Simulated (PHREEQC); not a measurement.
A solution holds 0.058 mol CuCl2, 0.24 mol HCl and 0.00012 mol FeCl3 per kg of water, at 20 °C. Closed to the air; pH follows from the charge balance.

Computed with PHREEQC (ion-association model, phreeqc.dat).

Problem. Give the saturation index SI = log(IAP/K) of Goethite (FeOOH), Hematite (Fe2O3), before anything precipitates. Which could form?

Solution. Goethite -2.58; Hematite -3.17. All of them are undersaturated. (pH 0.73.)
